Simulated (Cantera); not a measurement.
Standard-state values (1 bar) from the NASA 1993 polynomials, evaluated with Cantera. Values are per mole of reaction as written; species without (g) are pure solids or liquids, kept so even where they would boil at 1 bar.

5 TiO(g) + 8 Cl(g) = 2 TiCl4(g) + Ti3O5

```csv
T (K),ΔH° (kJ),ΔS° (J/K),ΔG° (kJ),log10 K
350,-5227.0,-1647.0,-4650.6,694.05
375,(withheld),(withheld),(withheld),(withheld)
400,-5225.6,-1643.1,-4568.3,596.55
425,-5224.7,-1640.9,-4527.3,556.41
450,(withheld),(withheld),(withheld),(withheld)
475,-5209.7,-1607.5,-4446.1,488.92
500,(withheld),(withheld),(withheld),(withheld)
525,(withheld),(withheld),(withheld),(withheld)
550,-5207.2,-1602.8,-4325.7,410.81
```

Q: What belongs in the gaps?

A: 
- 375, ΔH° (kJ): -5226.4
- 375, ΔS° (J/K): -1645.1
- 375, ΔG° (kJ): -4609.4
- 375, log10 K: 642.05
- 450, ΔH° (kJ): -5223.7
- 450, ΔS° (J/K): -1638.7
- 450, ΔG° (kJ): -4486.3
- 450, log10 K: 520.75
- 500, ΔH° (kJ): -5208.9
- 500, ΔS° (J/K): -1605.9
- 500, ΔG° (kJ): -4405.9
- 500, log10 K: 460.27
- 525, ΔH° (kJ): -5208.1
- 525, ΔS° (J/K): -1604.3
- 525, ΔG° (kJ): -4365.8
- 525, log10 K: 434.36
